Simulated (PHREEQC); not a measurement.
Dissolve 1.3 mol MgCl2, 0.015 mol BaCl2 and 0.69 mol LiCl per kg of water at 25 °C. Closed to the air; pH follows from the charge balance.

Computed with PHREEQC (Pitzer model, pitzer.dat).

Each row changes one thing in this solution. Precipitation was switched off in this run.

| case | pH | SI of Bischofite (MgCl2:6H2O) | SI of Brucite (Mg(OH)2) |
|---|---|---|---|
| as made | 5.53 | -4.02 | -5.82 |
| diluted 2-fold with water | 6.10 | ? | ? |
| 0.45 mol/kgw HBr added | ? | ? | -17.26 |
| BaCl2 from 0.015 to 0.0135 mol/kgw | 5.53 | -4.02 | -5.82 |

**Question.** What belongs in the gaps?

**Answer.** 
- diluted 2-fold with water, SI of Bischofite (MgCl2:6H2O): -5.30
- diluted 2-fold with water, SI of Brucite (Mg(OH)2): -5.47
- 0.45 mol/kgw HBr added, pH: -0.30
- 0.45 mol/kgw HBr added, SI of Bischofite (MgCl2:6H2O): -3.84

In brines, pH and single-ion activities rest on the MacInnes convention.
